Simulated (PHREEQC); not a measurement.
PHREEQC input (ion-association model, phreeqc.dat):

```
SOLUTION 1
  temp 25
  units mmol/kgw
  pH 7 charge
  Cl 1.2
  Li 1.2
  S(6) 0.17
  Na 0.34
  C(4) 0.17
END
```

Output:

```
Initial solution 1.

-----------------------------Solution composition------------------------------

	Elements           Molality       Moles

	C(4)              1.700e-04   1.700e-04
	Cl                1.200e-03   1.200e-03
	Li                1.200e-03   1.200e-03
	Na                3.400e-04   3.400e-04
	S(6)              1.700e-04   1.700e-04

----------------------------Description of solution----------------------------

                                       pH  =   5.075      Charge balance
                                       pe  =   4.000
    Specific Conductance (µS/cm,  25°C)  = 178
                        Density (g/cm³)  =   0.99710
                               Volume (L)  =   1.00299
                        Activity of water  =   1.000
                 Ionic strength (mol/kgw)  =   1.717e-03
                       Mass of water (kg)  =   1.000e+00
                 Total alkalinity (eq/kg)  =   1.381e-15
                       Total CO2 (mol/kg)  =   1.700e-04
                       Temperature (°C)  =  25.00
                  Electrical balance (eq)  =  -1.381e-15
 Percent error, 100*(Cat-|An|)/(Cat+|An|)  =  -0.00
                               Iterations  =   7
                                  Total H  = 1.110125e+02
                                  Total O  = 5.550725e+01

----------------------------Distribution of species----------------------------

                                               Log       Log       Log    mole V
   Species          Molality    Activity  Molality  Activity     Gamma  cm³/mol

   H+              8.791e-06   8.418e-06    -5.056    -5.075    -0.019      0.00
   OH-             1.259e-09   1.202e-09    -8.900    -8.920    -0.020     -4.10
   H2O             5.551e+01   9.999e-01     1.744    -0.000     0.000     18.07
C(4)          1.700e-04
   CO2             1.611e-04   1.612e-04    -3.793    -3.793     0.000     34.43
   HCO3-           8.909e-06   8.514e-06    -5.050    -5.070    -0.020     24.69
   NaHCO3          1.553e-09   1.554e-09    -8.809    -8.809     0.000      1.80
   (CO2)2          4.765e-10   4.767e-10    -9.322    -9.322     0.000     68.87
   CO3-2           5.686e-11   4.743e-11   -10.245   -10.324    -0.079     -5.24
   NaCO3-          3.002e-13   2.867e-13   -12.523   -12.543    -0.020     -1.02
Cl            1.200e-03
   Cl-             1.200e-03   1.146e-03    -2.921    -2.941    -0.020     18.08
H(0)          1.003e-21
   H2              5.015e-22   5.017e-22   -21.300   -21.300     0.000     28.61
Li            1.200e-03
   Li+             1.199e-03   1.147e-03    -2.921    -2.941    -0.020     -1.40
   LiSO4-          7.372e-07   7.044e-07    -6.132    -6.152    -0.020     (0)
Na            3.400e-04
   Na+             3.398e-04   3.246e-04    -3.469    -3.489    -0.020     -1.46
   NaSO4-          2.396e-07   2.289e-07    -6.621    -6.640    -0.020     13.82
   NaHCO3          1.553e-09   1.554e-09    -8.809    -8.809     0.000      1.80
   NaCO3-          3.002e-13   2.867e-13   -12.523   -12.543    -0.020     -1.02
   NaOH            3.901e-23   3.902e-23   -22.409   -22.409     0.000     (0)
O(0)          0.000e+00
   O2              0.000e+00   0.000e+00   -49.781   -49.781     0.000     30.40
S(6)          1.700e-04
   SO4-2           1.689e-04   1.407e-04    -3.772    -3.852    -0.079     14.55
   LiSO4-          7.372e-07   7.044e-07    -6.132    -6.152    -0.020     (0)
   NaSO4-          2.396e-07   2.289e-07    -6.621    -6.640    -0.020     13.82
   HSO4-           1.206e-07   1.152e-07    -6.919    -6.939    -0.020     40.29

------------------------------Saturation indices-------------------------------

  Phase               SI** log IAP   log K(298 K,   1 atm)

  CO2(g)           -2.32     -3.79   -1.47  CO2
  H2(g)           -18.20    -21.30   -3.10  H2
  H2O(g)           -1.50     -0.00    1.50  H2O
  Halite           -8.00     -6.43    1.57  NaCl
  O2(g)           -46.89    -49.78   -2.89  O2

**For a gas, SI = log10(fugacity). Fugacity = pressure * phi / 1 atm.
  For ideal gases, phi = 1.
```

This is a speciation only: nothing precipitates in the calculation. Species that the database lacks are ignored. Rows of some solids may be left out of the saturation table. The pe isn't typed and stays at its default of 4, so the indices of metals, sulfur and redox gases mean little.
